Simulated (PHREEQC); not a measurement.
A solution holds 0.0074 mol/kgw MnSO4 and 0.00086 mol/kgw SrCl2, at 20 °C. Closed to the air; pH follows from the charge balance.

Equilibrium calculation in PHREEQC: ion-association model, phreeqc.dat.

This is a speciation only: nothing precipitates in the calculation.

**Question.** What pH, ionic strength does the model give?

**Answer.** pH 6.65; ionic strength 0.0248 mol/kgw.

**Question.** In which forms is Sr present?

**Answer.** Sr+2 76 %, SrSO4 24 % of the Sr.

Examples of supersaturated solids here: Celestite. Others may be too. Species that the database lacks are ignored.
